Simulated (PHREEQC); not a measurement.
2.7 g of hydrous ferric oxide (600 m²/g; 0.2 weak and 0.005 strong sites per Fe, Dzombak-Morel constants, diffuse double layer) in 1 kg of water with 0.01 mol/kgw of an inert sodium salt and 9.3e-05 mol/kgw CdCl2, at 25 °C; the pH is set by adding NaOH or the inert anion's acid. Oxygen is held at 0.21 atm. No CO2 enters from the air. Nothing may precipitate in this run.

Computed with PHREEQC (ion-association model, wateq4f.dat).

```json
[
 {"pH": "3", "Cd sorbed (%)": "0.0", "surface charge σ (C/m²)": "0.332", "surface potential ψ (mV)": "198"},
 {"pH": "3.67", "Cd sorbed (%)": "0.0", "surface charge σ (C/m²)": "0.266", "surface potential ψ (mV)": "190"},
 {"pH": "4.33", "Cd sorbed (%)": "0.3", "surface charge σ (C/m²)": "0.186", "surface potential ψ (mV)": "173"},
 {"pH": "5", "Cd sorbed (%)": "4.7", "surface charge σ (C/m²)": "0.117", "surface potential ψ (mV)": "151"},
 {"pH": "5.67", "Cd sorbed (%)": "37.3", "surface charge σ (C/m²)": "0.069", "surface potential ψ (mV)": "125"},
 {"pH": "6.33", "Cd sorbed (%)": "85.3", "surface charge σ (C/m²)": "0.037", "surface potential ψ (mV)": "96"},
 {"pH": "7", "Cd sorbed (%)": "98.9", "surface charge σ (C/m²)": "0.018", "surface potential ψ (mV)": "62"},
 {"pH": "7.67", "Cd sorbed (%)": "99.9", "surface charge σ (C/m²)": "0.006", "surface potential ψ (mV)": "26"},
 {"pH": "8.33", "Cd sorbed (%)": "100.0", "surface charge σ (C/m²)": "-0.002", "surface potential ψ (mV)": "-11"},
 {"pH": "9", "Cd sorbed (%)": "100.0", "surface charge σ (C/m²)": "-0.013", "surface potential ψ (mV)": "-47"},
 {"pH": "9.67", "Cd sorbed (%)": "100.0", "surface charge σ (C/m²)": "-0.028", "surface potential ψ (mV)": "-82"},
 {"pH": "10.33", "Cd sorbed (%)": "100.0", "surface charge σ (C/m²)": "-0.055", "surface potential ψ (mV)": "-113"},
 {"pH": "11", "Cd sorbed (%)": "100.0", "surface charge σ (C/m²)": "-0.100", "surface potential ψ (mV)": "-141"}
]
```

Complexes and solids missing from the database can't appear. The oxide is taken as insoluble; below pH 4 it would dissolve.
